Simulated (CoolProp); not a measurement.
A single-stage vapour-compression cycle with R1123: evaporating at 240.15 K (dew point), condensing at 288.15 K (bubble point), superheat 5 K, subcooling 2 K, compressor efficiency 0.65, no pressure losses. Each further row changes one setting.

Computed with CoolProp (reference Helmholtz-energy equation of state, Akasaka 2020).

```
case                              cooling COP  pressure ratio  discharge temperature (K)  refrigerating effect (kJ/kg)  volumetric capacity (kJ/m³)
--------------------------------  -----------  --------------  -------------------------  ----------------------------  ---------------------------
as stated                                 ___            4.60                      326.9                           142                         2220
evaporating temperature 245.15 K         2.90             ___                      322.4                           144                         2710
condensing temperature 283.15 K           ___            4.02                      319.4                           149                         2340
subcooling 7 K                           2.62            4.60                      326.9                           149                         2340
superheat 15 K                            ___            4.60                        ___                           ___                         2230
compressor efficiency 0.55               2.10            4.60                      336.9                           142                         2220
```

Task: Some entries are withheld; supply them.

Result: 
- as stated, cooling COP: 2.48
- evaporating temperature 245.15 K, pressure ratio: 3.81
- condensing temperature 283.15 K, cooling COP: 2.88
- superheat 15 K, cooling COP: 2.49
- superheat 15 K, discharge temperature (K): 338.0
- superheat 15 K, refrigerating effect (kJ/kg): 150
